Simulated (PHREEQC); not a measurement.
Synthetic water in mmol/kgw, 20 °C, pH 8.13, pe 11.3: Na 55.9; K 0.385; Ca 11.2; Mg 1; Cl 51.5; S(6) 14.2; Alkalinity (meq/kgw) 0.0773; N(5) 2.42; F 0.177; Li 0.0973; Ba 0.02; Br 0.681; Cd 0.899.

Valence states are taken as typed.

All values are PHREEQC results (ion-association model, wateq4f.dat), not measurements.

This is a speciation only: nothing precipitates in the calculation.

Problem. Order these Cd species by the share of Cd that they hold, largest first: CdSO4, CdCl+, CdOHCl, Cd+2, CdCl2.

Solution. CdCl+ (50 %), Cd+2 (28 %), CdSO4 (11 %), CdCl2 (6.1 %), CdOHCl (1.9 %)

The pH is 8.13 and the ionic strength 0.0955 mol/kgw. Examples of supersaturated solids here: Barite, Otavite. Others may be too.
